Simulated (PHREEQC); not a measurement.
PHREEQC input (ion-association model, wateq4f.dat):

```
SOLUTION_SPECIES
  PO4-3 + 3H+ = H3PO4  # constants of phreeqc.dat
    -log_k 21.721
    -delta_h -10.1 kJ
SOLUTION 1
  temp 20
  units mol/kgw
  pH 7 charge
  F 0.0235
  K 0.0035
  Si 0.00017
  P 0.22
END
```

Output (species under 1e-08 mol/kgw left out):

```
Initial solution 1.

-----------------------------Solution composition------------------------------

	Elements           Molality       Moles

	F                 2.350e-02   2.350e-02
	K                 3.500e-03   3.500e-03
	P                 2.200e-01   2.200e-01
	Si                1.700e-04   1.700e-04

----------------------------Description of solution----------------------------

                                       pH  =   1.453      Charge balance
                                       pe  =   4.000
                        Activity of water  =   0.995
                 Ionic strength (mol/kgw)  =   4.469e-02
                       Mass of water (kg)  =   1.000e+00
                 Total alkalinity (eq/kg)  =  -2.400e-01
                       Temperature (°C)  =  20.00
                  Electrical balance (eq)  =  -1.133e-16
 Percent error, 100*(Cat-|An|)/(Cat+|An|)  =  -0.00
                               Iterations  =  14
                                  Total H  = 1.116918e+02
                                  Total O  = 5.638622e+01

----------------------------Distribution of species----------------------------

                                               Log       Log       Log    mole V
   Species          Molality    Activity  Molality  Activity     Gamma  cm³/mol

   H+              4.102e-02   3.524e-02    -1.387    -1.453    -0.066      0.00
   H2O             5.551e+01   9.951e-01     1.744    -0.002     0.000     18.05
F             2.350e-02
   HF              1.951e-02   1.972e-02    -1.710    -1.705     0.004     (0)
   H2F2            1.198e-03   1.211e-03    -2.921    -2.917     0.004     (0)
   F-              4.971e-04   4.078e-04    -3.304    -3.390    -0.086     (0)
   SiF6-2          1.700e-04   8.181e-05    -3.770    -4.087    -0.318     (0)
   HF2-            3.606e-05   2.958e-05    -4.443    -4.529    -0.086     (0)
K             3.500e-03
   K+              3.500e-03   2.875e-03    -2.456    -2.541    -0.085     (0)
P             2.200e-01
   H3PO4           1.764e-01   1.782e-01    -0.754    -0.749     0.004     (0)
   H2PO4-          4.364e-02   3.648e-02    -1.360    -1.438    -0.078     (0)
   HPO4-2          1.298e-07   6.246e-08    -6.887    -7.204    -0.318     (0)
Si            1.700e-04
   SiF6-2          1.700e-04   8.181e-05    -3.770    -4.087    -0.318     (0)

------------------------------Saturation indices-------------------------------

  Phase               SI** log IAP   log K(293 K,   1 atm)

  Chalcedony       -4.72     -8.33   -3.61  SiO2
  Cristobalite     -4.67     -8.33   -3.66  SiO2
  H2(g)           -10.91    -14.03   -3.13  H2
  H2O(g)           -1.64     -0.00    1.64  H2O
  O2(g)           -63.10    -65.96   -2.85  O2
  Quartz           -4.27     -8.33   -4.06  SiO2
  Silicagel        -5.25     -8.33   -3.07  SiO2
  SiO2(a)          -5.57     -8.33   -2.75  SiO2

**For a gas, SI = log10(fugacity). Fugacity = pressure * phi / 1 atm.
  For ideal gases, phi = 1.
```

No solid was allowed to form. wateq4f.dat counts part of the HF as a dimer, H2F2, which phreeqc.dat doesn't know; its constant is uncertain. H3PO4, which wateq4f.dat lacks, is added to it with the constant of phreeqc.dat. SiF6-2 is the database's only silicon fluoride. Rows of some solids may be left out of the saturation table. The pe isn't typed and stays at its default of 4, so the indices of metals, sulfur and redox gases mean little.
